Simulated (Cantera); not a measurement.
Cantera run:

```python
import numpy as np
import cantera as ct

gas_names = """
    N H2 K NF3
""".split()
cond_names = """
    KHF2(a) KHF2(b) KHF2(L)
""".split()


# ... load() reads the species with a 1 bar reference pressure and builds the phases ...
species = {s.name: s for s in load("nasa_gas.yaml", gas_names) + load("nasa_condensed.yaml", cond_names)}
# Each term lists the table entries of one substance; the one whose range holds T is used.
reactions = {
    '4 N(g) + 6 KHF2 = 3 H2(g) + 6 K(g) + 4 NF3(g)':
        [(-4, ['N']), (-6, ['KHF2(a)', 'KHF2(b)', 'KHF2(L)']), (3, ['H2']), (6, ['K']), (4, ['NF3'])],
}


def pick(names, T):
    return next(species[n] for n in names if species[n].thermo.min_temp <= T <= species[n].thermo.max_temp)


results = []
for label, terms in reactions.items():
    print(label)
    print("     T/K   dH/kJ  dS/(J/K)   dG/kJ   log10 K")
    for T in [300, 1723, 1923, 2123, 2323, 2523, 2723, 2923]:
        used = [(nu, pick(names, T)) for nu, names in terms]
        dH = sum(nu * s.thermo.h(T) for nu, s in used) / 1e6
        dS = sum(nu * s.thermo.s(T) for nu, s in used) / 1e3
        dG = dH - T * dS / 1e3
        logK = -dG * 1e6 / (ct.gas_constant * T * np.log(10))
        results.append((label, T, dH, dS, dG, logK, [s.name for _, s in used]))
        print(f"{T:8g} {dH:8.1f} {dS:8.1f} {dG:8.1f} {logK:8.2f}")
```

Output:

```
4 N(g) + 6 KHF2 = 3 H2(g) + 6 K(g) + 4 NF3(g)
     T/K   dH/kJ  dS/(J/K)   dG/kJ   log10 K
     300   3704.0   1158.6   3356.4  -584.39
    1723   3355.6    640.4   2252.1   -68.27
    1923   3326.9    624.7   2125.7   -57.74
    2123   3299.4    611.1   2002.1   -49.26
    2323   3273.1    599.2   1881.1   -42.30
    2523   3247.9    588.8   1762.3   -36.49
    2723   3223.9    579.6   1645.5   -31.56
    2923   3201.1    571.6   1530.4   -27.35
```

Cantera with NASA thermochemical tables; ideal gases at 1 bar, condensed phases pure. Condensed species are held in their standard states even where they would react or evaporate.
